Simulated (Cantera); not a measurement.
What does this Cantera script print?

```python
import numpy as np
import cantera as ct

gas = ct.Solution("gri30.yaml")


def delay(T, t_max=10):
    gas.TPX = T, 101325, {'C2H4': 1, 'O2': 4.17, 'N2': 15.7}
    reactor = ct.IdealGasReactor(gas, clone=False)
    net = ct.ReactorNet([reactor])
    net.rtol, net.atol = 1e-8, 1e-16
    while net.time < t_max:
        t_old, T_old = net.time, reactor.T
        net.step()
        if reactor.T > T + 400:  # ignition: a rise of 400 K
            return t_old + (T + 400 - T_old) / (reactor.T - T_old) * (net.time - t_old)
    return np.nan


taus = []
for T in [1125, 1200, 1275, 1350, 1425]:
    taus.append(delay(T))
    print(f"T0 = {T:6g} K   tau = {taus[-1]:.4e} s")

# d ln(tau) / d ln(k), from doubling and halving each rate constant
T, sens = 1350, []
for i in range(gas.n_reactions):
    gas.set_multiplier(2.0, i)
    up = delay(T)
    gas.set_multiplier(0.5, i)
    down = delay(T)
    gas.set_multiplier(1.0, i)
    sens.append((np.log(up / down) / np.log(4.0), gas.reaction(i).equation))
sens.sort(key=lambda x: -abs(x[0]))
print(f"sensitivities at {T} K")
for s, eq in sens[:10]:
    print(f"{s:8.3f}  {eq}")
```

It prints:

```
T0 =   1125 K   tau = 2.6342e-03 s
T0 =   1200 K   tau = 3.6214e-04 s
T0 =   1275 K   tau = 1.3147e-04 s
T0 =   1350 K   tau = 7.2908e-05 s
T0 =   1425 K   tau = 4.7437e-05 s
sensitivities at 1350 K
  -0.685  C2H4 + O <=> CH2CHO + H
  -0.667  C2H3 + O2 <=> CH2CHO + O
   0.602  C2H4 + O <=> CH3 + HCO
  -0.548  H + O2 <=> O + OH
   0.533  C2H3 + O2 <=> CH2O + HCO
  -0.212  C2H4 + OH <=> C2H3 + H2O
  -0.154  HCO + M <=> CO + H + M
   0.144  HCO + O2 <=> CO + HO2
  -0.126  CH2CO + H (+M) <=> CH2CHO (+M)
   0.071  C2H3 + O2 <=> C2H2 + HO2
```

Model: GRI-Mech 3.0 (53 species, 325 reactions), integrated in Cantera. GRI-Mech 3.0 was tuned for natural gas; its chemistry of ethylene as a main component is partial and can be far from experiment.
